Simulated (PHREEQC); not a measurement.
Part of a PHREEQC output (ion-association model, phreeqc.dat) (species under 1e-09 mol/kgw left out):

```
Initial solution 1.

-----------------------------Solution composition------------------------------

	Elements           Molality       Moles

	Cl                6.300e-04   6.300e-04
	F                 1.036e-02   1.036e-02
	Li                1.700e-03   1.700e-03
	N(-3)             6.600e-04   6.600e-04
	Si                9.400e-04   9.400e-04

----------------------------Description of solution----------------------------

                                       pH  =   2.811      Charge balance
                                       pe  =   4.000
    Specific Conductance (µS/cm,  25°C)  = 783
                        Density (g/cm³)  =   0.99722
                               Volume (L)  =   1.00307
                        Activity of water  =   1.000
                 Ionic strength (mol/kgw)  =   4.945e-03
                       Mass of water (kg)  =   1.000e+00
                 Total alkalinity (eq/kg)  =  -8.630e-03
                       Temperature (°C)  =  25.00
                  Electrical balance (eq)  =   8.674e-18
 Percent error, 100*(Cat-|An|)/(Cat+|An|)  =   0.00
                               Iterations  =  17
                                  Total H  = 1.110200e+02
                                  Total O  = 5.550626e+01

----------------------------Distribution of species----------------------------

                                               Log       Log       Log    mole V
   Species          Molality    Activity  Molality  Activity     Gamma  cm³/mol

   H+              1.656e-03   1.547e-03    -2.781    -2.811    -0.030      0.00
   H2O             5.551e+01   9.998e-01     1.744    -0.000     0.000     18.07
Cl            6.300e-04
   Cl-             6.300e-04   5.839e-04    -3.201    -3.234    -0.033     18.11
F             1.036e-02
   HF              3.238e-03   3.242e-03    -2.490    -2.489     0.000     12.50
   F-              1.509e-03   1.398e-03    -2.821    -2.855    -0.033     -1.28
   SiF6-2          9.293e-04   6.911e-04    -3.032    -3.160    -0.129     42.72
   HF2-            1.875e-05   1.738e-05    -4.727    -4.760    -0.033     22.10
Li            1.700e-03
   Li+             1.700e-03   1.581e-03    -2.770    -2.801    -0.032     -1.37
N(-3)         6.600e-04
   NH4+            6.600e-04   6.104e-04    -3.180    -3.214    -0.034     18.00
Si            9.400e-04
   SiF6-2          9.293e-04   6.911e-04    -3.032    -3.160    -0.129     42.72
   H4SiO4          1.069e-05   1.070e-05    -4.971    -4.971     0.000     52.08

------------------------------Saturation indices-------------------------------

  Phase               SI** log IAP   log K(298 K,   1 atm)

  Chalcedony       -1.42     -4.97   -3.55  SiO2
  H2(g)           -13.67    -16.77   -3.10  H2
  H2O(g)           -1.50     -0.00    1.50  H2O
  NH3(g)          -11.44     -9.65    1.80  NH3
  O2(g)           -55.95    -58.84   -2.89  O2
  Quartz           -0.99     -4.97   -3.98  SiO2
  SiO2(a)          -2.26     -4.97   -2.71  SiO2

**For a gas, SI = log10(fugacity). Fugacity = pressure * phi / 1 atm.
  For ideal gases, phi = 1.
```

Q: What share of the F does its main species hold, and what mean charge does dissolved F carry?

A: SiF6-2 holds 54 % of the F; over all its species the charge per F is -0.33.

Precipitation was switched off in this run. SiF6-2 is the database's only silicon fluoride. Rows of some solids may be left out of the saturation table. The pe isn't typed and stays at its default of 4, so the indices of metals, sulfur and redox gases mean little. The printed conductance leaves out ions that have no diffusion coefficient in the database.
